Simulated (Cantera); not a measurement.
A freely propagating, adiabatic, planar premixed flame of C2H6 : O2 : N2 = 1 : 2.92 : 11 (molar parts), equivalence ratio 1.2, unburnt at 625 K and 173 Torr; mixture-averaged transport, grid criteria slope 0.08 and curve 0.16, no radiation.

Computed with Cantera and GRI-Mech 3.0 (53 species, 325 reactions). Burning velocities carry a grid error of a few per cent, more on coarse grids.

x: mole fraction of selected species; z is measured from the peak of heat release.

```tsv
z (mm)	T (K)	u (m/s)	x C2H6	x O2	x OH	x H2O2	x C2H4	x O
-3.23	625	1.75	0.0669	0.195	<1e-8	1.69e-8	3.05e-7	<1e-8
-2.16	626	1.76	0.0667	0.195	<1e-8	[?]	[?]	<1e-8
-1.62	632	1.78	0.0664	0.193	<1e-8	1.13e-6	3.58e-5	<1e-8
-1.08	681	1.94	0.0646	0.188	7.79e-7	7.62e-6	0.000439	5.42e-8
-0.539	1054	3.10	0.0466	0.152	4.58e-5	2.26e-5	0.00427	5.15e-6
-0.269	1459	4.42	0.0192	0.109	0.000397	1.27e-5	0.00719	8.97e-5
0	[?]	5.69	[?]	[?]	[?]	[?]	[?]	[?]
0.269	2008	6.26	1.03e-5	0.0308	0.00627	2.16e-7	0.000291	0.00259
0.539	2052	6.39	1.68e-8	0.0180	0.00877	5.77e-8	8.97e-6	0.00396
1.08	2072	6.42	<1e-8	0.0111	0.00998	4.74e-8	<1e-8	0.00454
2.16	2090	6.45	<1e-8	0.00924	0.0100	4.37e-8	<1e-8	0.00439
4.31	2111	6.51	<1e-8	0.00852	0.00989	4.00e-8	<1e-8	0.00405
8.62	2145	6.59	<1e-8	0.00765	0.00958	3.52e-8	<1e-8	0.00350
```

**Question.** What belongs in the gaps?

**Answer.** 
- -2.16, x H2O2: 2.30e-7
- -2.16, x C2H4: 5.63e-6
- 0, T (K): 1834
- 0, x C2H6: 0.00140
- 0, x O2: 0.0605
- 0, x OH: 0.00250
- 0, x H2O2: 1.63e-6
- 0, x C2H4: 0.00340
- 0, x O: 0.000824
